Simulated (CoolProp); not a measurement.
A single-stage vapour-compression cycle with the fluid: evaporating at 291.15 K (dew point), condensing at 335.15 K (bubble point), superheat 0 K, subcooling 2 K, compressor efficiency 0.85, no pressure losses. The same conditions are run with several fluids, on thermodynamics alone (safety and materials aside).

Model: reference Helmholtz-energy equation of state of each fluid (hydrogen sulfide: Lemmon 2006; carbonyl sulfide: Lemmon 2006; neopentane: Lemmon 2006; isohexane: Lemmon 2006; 1-butene: Lemmon 2005; R245ca: Zhou 2016), in CoolProp.

Question: Rank hydrogen sulfide, carbonyl sulfide, neopentane, isohexane, 1-butene, R245ca by cooling COP, highest first.

Answer: isohexane (4.70), R245ca (4.65), 1-butene (4.62), neopentane (4.44), carbonyl sulfide (4.41), hydrogen sulfide (4.27)

```csv
fluid,pressure ratio,discharge temperature (K),refrigerating effect (kJ/kg),volumetric capacity (kJ/m³)
hydrogen sulfide,2.68,384.4,330,9370
carbonyl sulfide,2.71,369.7,192,5980
neopentane,3.55,335.1,208,894
isohexane,5.12,335.1,255,193
1-butene,3.34,338.0,267,1600
R245ca,4.58,335.2,149,648
```

The compression ends wet for: neopentane; isohexane; R245ca.
